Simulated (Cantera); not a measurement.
Source: NASA polynomial tables (part measured, part estimated), evaluated in Cantera. Values are per mole of reaction as written; species without (g) are pure solids or liquids, kept so even where they would boil at 1 bar.

**Question.** Between 1425 and 2425 K, where is each reaction favourable under standard conditions?
- N₂(g) + B₂O₃ ⇌ 2 BN + O₃(g)

**Answer.** 
- N₂(g) + B₂O₃ ⇌ 2 BN + O₃(g): ΔG° is 917 kJ at 1425 K and 949 kJ at 2425 K; it stays positive (K < 1). ΔH° is 872 kJ and ΔS° -32 J/K at 2425 K.
